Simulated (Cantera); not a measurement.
Cantera with NASA thermochemical tables; ideal gases at 1 bar, condensed phases pure. Values are per mole of reaction as written; species without (g) are pure solids or liquids, kept so even where they would boil at 1 bar.

Between 300 and 1648 K, where is each reaction favourable under standard conditions?
- 3 Sr + 3 H₂(g) + 2 O₃(g) = 3 Sr(OH)₂


- 3 Sr + 3 H₂(g) + 2 O₃(g) = 3 Sr(OH)₂: ΔG° is -2967 kJ at 300 K and -2117 kJ at 1648 K; it stays negative (K > 1). ΔH° is -2990 kJ and ΔS° -530 J/K at 1648 K.
